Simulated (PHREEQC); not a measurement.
Brine

Dissolve 2.8 mol MgCl2 and 0.34 mol H3BO3 per kg of water at 25 °C. Closed to the air; pH follows from the charge balance.

The numbers come from PHREEQC with the Pitzer model, pitzer.dat.

Question: Give the saturation index SI = log(IAP/K) of MgCl2_4H2O (MgCl2:4H2O), Bischofite (MgCl2:6H2O), Boric_acid,s (B(OH)3), before anything precipitates. Which could form?

Answer: MgCl2_4H2O -4.62; Bischofite -2.50; Boric_acid,s +0.00. All of them are undersaturated. (pH 2.64.)

In brines, pH and single-ion activities rest on the MacInnes convention.
